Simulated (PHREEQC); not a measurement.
PHREEQC input (ion-association model, phreeqc.dat):

```
SOLUTION 1
  temp 25
  units mmol/kgw
  pH 7 charge
  S(6) 21.031
  Zn 21
END
```

Output:

```
Initial solution 1.

-----------------------------Solution composition------------------------------

	Elements           Molality       Moles

	S(6)              2.103e-02   2.103e-02
	Zn                2.100e-02   2.100e-02

----------------------------Description of solution----------------------------

                                       pH  =   4.467      Charge balance
                                       pe  =   4.000
    Specific Conductance (µS/cm,  25°C)  = 2506
                        Density (g/cm³)  =   1.00041
                               Volume (L)  =   1.00299
                        Activity of water  =   0.999
                 Ionic strength (mol/kgw)  =   5.103e-02
                       Mass of water (kg)  =   1.000e+00
                 Total alkalinity (eq/kg)  =  -6.200e-05
                       Temperature (°C)  =  25.00
                  Electrical balance (eq)  =   4.909e-12
 Percent error, 100*(Cat-|An|)/(Cat+|An|)  =   0.00
                               Iterations  =   7
                                  Total H  = 1.110125e+02
                                  Total O  = 5.559034e+01

----------------------------Distribution of species----------------------------

                                               Log       Log       Log    mole V
   Species          Molality    Activity  Molality  Activity     Gamma  cm³/mol

   H+              3.996e-05   3.409e-05    -4.398    -4.467    -0.069      0.00
   OH-             3.663e-10   2.968e-10    -9.436    -9.528    -0.091     -3.87
   H2O             5.551e+01   9.994e-01     1.744    -0.000     0.000     18.07
H(0)          1.626e-20
   H2              8.130e-21   8.226e-21   -20.090   -20.085     0.005     28.61
O(0)          0.000e+00
   O2              0.000e+00   0.000e+00   -52.216   -52.211     0.005     30.40
S(6)          2.103e-02
   SO4-2           1.200e-02   5.509e-03    -1.921    -2.259    -0.338     15.25
   ZnSO4           7.502e-03   7.591e-03    -2.125    -2.120     0.005     21.71
   Zn(SO4)2-2      7.518e-04   3.399e-04    -3.124    -3.469    -0.345    -12.03
   HSO4-           2.227e-05   1.826e-05    -4.652    -4.739    -0.086     40.46
Zn            2.100e-02
   Zn+2            1.275e-02   5.878e-03    -1.895    -2.231    -0.336    -24.85
   ZnSO4           7.502e-03   7.591e-03    -2.125    -2.120     0.005     21.71
   Zn(SO4)2-2      7.518e-04   3.399e-04    -3.124    -3.469    -0.345    -12.03
   ZnOH+           2.304e-07   1.890e-07    -6.637    -6.724    -0.086     (0)
   Zn(OH)2         6.287e-11   6.361e-11   -10.202   -10.196     0.005     (0)
   Zn(OH)3-        7.192e-18   5.898e-18   -17.143   -17.229    -0.086     (0)
   Zn(OH)4-2       6.061e-26   2.741e-26   -25.217   -25.562    -0.345     (0)

------------------------------Saturation indices-------------------------------

  Phase               SI** log IAP   log K(298 K,   1 atm)

  H2(g)           -16.98    -20.08   -3.10  H2
  H2O(g)           -1.50     -0.00    1.50  H2O
  O2(g)           -49.32    -52.21   -2.89  O2
  Zn(OH)2(e)       -4.80      6.70   11.50  Zn(OH)2

**For a gas, SI = log10(fugacity). Fugacity = pressure * phi / 1 atm.
  For ideal gases, phi = 1.
```

This is a speciation only: nothing precipitates in the calculation. Species that the database lacks are ignored. Rows of some solids may be left out of the saturation table. The pe isn't typed and stays at its default of 4, so the indices of metals, sulfur and redox gases mean little. The printed conductance leaves out ions that have no diffusion coefficient in the database.
